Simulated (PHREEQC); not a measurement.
Synthetic water in mmol/kgw, 20 °C, pH 2.42, pe 10.6: Na 2.2; K 0.0684; Ca 2.69; Mg 0.851; Cl 2.45; S(6) 7.17; Sr 0.0611; O(0) (counted as O atoms) 0.18.

Valence states are taken as typed.

Model: ion-association model, phreeqc.dat, run in PHREEQC.

Each row changes one thing in this solution. No solid was allowed to form.

| case | ionic strength (mol/kgw) | SO4-2 (mol/kgw) | Ca+2 (mol/kgw) | HSO4- (mol/kgw) | Mg+2 (mol/kgw) | CaSO4 (mol/kgw) | SI of Celestite (SrSO4) | SI of Gypsum (CaSO4:2H2O) |
|---|---|---|---|---|---|---|---|---|
| as made | 0.0208 | 0.00513 | 0.00206 | 0.00114 | 0.000625 | 0.000612 | -0.46 | -0.86 |
| all concentrations times 4 at the same typed pH | 0.0697 | 0.0193 | 0.00669 | 0.00337 | 0.00196 | 0.00399 | +0.35 | -0.04 |
| temperature from 20 to 40 °C at the same typed pH | 0.0198 | 0.00460 | 0.00205 | 0.00159 | 0.000558 | 0.000620 | -0.42 | -0.91 |
| K from 0.0684 to 0.0342 mmol/kgw | 0.0208 | 0.00513 | 0.00206 | 0.00114 | 0.000625 | 0.000612 | -0.46 | -0.86 |

Some of these states are supersaturated (in Celestite, for instance). Constants without temperature data keep their 25 °C values here.
